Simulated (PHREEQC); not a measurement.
TMAH is added in steps, without added water, to 1 kg of water holding 0.0029 mol/kgw HF, 0.071 mol/kgw NH4HF2 and 0.00023 mol/kgw H2SiF6, at 25 °C. O2 is buffered at 0.21 atm. The system is closed to CO2. Nothing may precipitate in this run.

Base run: PHREEQC, ion-association model, phreeqc.dat. Each further column changes one thing. The table gives H4SiO4 (mol/kgw).

```json
[
 {"TMAH added (mol)": "0", "base": "1.08e-14", "metal-ligand complexes left out": "1.08e-14", "Davies equation for every ion": "1.04e-14", "Debye-Hückel limiting law": "0", "database wateq4f.dat": "2.24e-14"},
 {"TMAH added (mol)": "0.0125", "base": "1.70e-14", "metal-ligand complexes left out": "1.70e-14", "Davies equation for every ion": "1.64e-14", "Debye-Hückel limiting law": "1.44e-14", "database wateq4f.dat": "3.14e-14"},
 {"TMAH added (mol)": "0.025", "base": "3.34e-14", "metal-ligand complexes left out": "3.34e-14", "Davies equation for every ion": "(withheld)", "Debye-Hückel limiting law": "2.79e-14", "database wateq4f.dat": "5.48e-14"},
 {"TMAH added (mol)": "0.0375", "base": "8.91e-14", "metal-ligand complexes left out": "8.91e-14", "Davies equation for every ion": "(withheld)", "Debye-Hückel limiting law": "7.34e-14", "database wateq4f.dat": "1.30e-13"},
 {"TMAH added (mol)": "0.05", "base": "4.00e-13", "metal-ligand complexes left out": "4.00e-13", "Davies equation for every ion": "3.91e-13", "Debye-Hückel limiting law": "(withheld)", "database wateq4f.dat": "5.20e-13"},
 {"TMAH added (mol)": "0.0625", "base": "6.27e-12", "metal-ligand complexes left out": "6.27e-12", "Davies equation for every ion": "6.16e-12", "Debye-Hückel limiting law": "5.02e-12", "database wateq4f.dat": "7.31e-12"},
 {"TMAH added (mol)": "0.075", "base": "0.000173", "metal-ligand complexes left out": "0.000173", "Davies equation for every ion": "0.000172", "Debye-Hückel limiting law": "0.000172", "database wateq4f.dat": "0.000172"},
 {"TMAH added (mol)": "0.0875", "base": "0.000207", "metal-ligand complexes left out": "0.000207", "Davies equation for every ion": "(withheld)", "Debye-Hückel limiting law": "0.000205", "database wateq4f.dat": "0.000209"},
 {"TMAH added (mol)": "0.1", "base": "0.000179", "metal-ligand complexes left out": "0.000179", "Davies equation for every ion": "0.000180", "Debye-Hückel limiting law": "(withheld)", "database wateq4f.dat": "0.000183"},
 {"TMAH added (mol)": "0.1125", "base": "0.000146", "metal-ligand complexes left out": "0.000146", "Davies equation for every ion": "0.000147", "Debye-Hückel limiting law": "0.000139", "database wateq4f.dat": "0.000151"},
 {"TMAH added (mol)": "0.125", "base": "0.000104", "metal-ligand complexes left out": "0.000104", "Davies equation for every ion": "(withheld)", "Debye-Hückel limiting law": "9.72e-5", "database wateq4f.dat": "0.000110"},
 {"TMAH added (mol)": "0.1375", "base": "5.05e-5", "metal-ligand complexes left out": "5.05e-5", "Davies equation for every ion": "(withheld)", "Debye-Hückel limiting law": "4.62e-5", "database wateq4f.dat": "5.45e-5"},
 {"TMAH added (mol)": "0.15", "base": "3.54e-6", "metal-ligand complexes left out": "3.54e-6", "Davies equation for every ion": "3.50e-6", "Debye-Hückel limiting law": "3.47e-6", "database wateq4f.dat": "3.55e-6"}
]
```

**Question.** Complete the blanks.

**Answer.** 
- 0.025, Davies equation for every ion: 3.23e-14
- 0.0375, Davies equation for every ion: 8.65e-14
- 0.05, Debye-Hückel limiting law: 3.25e-13
- 0.0875, Davies equation for every ion: 0.000208
- 0.1, Debye-Hückel limiting law: 0.000175
- 0.125, Davies equation for every ion: 0.000105
- 0.1375, Davies equation for every ion: 5.15e-5

(CH3)4N+ isn't in the database: it is added as a free cation with an ion size of 4 Å. SiF6-2 is the database's only silicon fluoride. wateq4f.dat counts part of the HF as a dimer, H2F2, which phreeqc.dat doesn't know; its constant is uncertain. phreeqc.dat and wateq4f.dat share most of their constants, so their agreement is no independent check.
